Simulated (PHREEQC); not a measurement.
Copper plating or etch bath: speciation

Consider water at 20 °C with 0.0027 mol Cu(BF4)2 and 0.00068 mol NaCl per kg of water. Closed to the air; pH follows from the charge balance.

Computed with PHREEQC (ion-association model, wateq4f.dat).

**Question.** Give the saturation index SI = log(IAP/K) of CuF2:2H2O (CuF2:2H2O), Cu(OH)2 (Cu(OH)2), Tenorite (CuO), before anything precipitates. Which could form?

**Answer.** CuF2:2H2O -3.68; Cu(OH)2 -5.62; Tenorite -4.60. All of them are undersaturated. (pH 2.98.)

Real BF4- forms and hydrolyses slowly; the run takes it at equilibrium.
